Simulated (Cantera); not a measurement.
An isothermal, constant-pressure homogeneous reactor starts with 0.298 % C2H6, 3.46 % O2, 96.2 % N2, equivalence ratio 0.30, at 1275 K and 5.00 bar.

Computed with Cantera and GRI-Mech 3.0 (53 species, 325 reactions).

Predict: x(O2) at 50.0 s; x(N2O) at 50.0 s; x(O) at 50.0 s; x(NO) at 50.0 s.


- x(O2) at 50.0 s: 0.0242 (gas-phase equilibrium 0.0241)
- x(N2O) at 50.0 s: 2.09e-8 (gas-phase equilibrium 2.09e-8)
- x(O) at 50.0 s: 7.81e-9 (gas-phase equilibrium 7.80e-9)
- x(NO) at 50.0 s: 6.78e-8 (gas-phase equilibrium 0.000126)
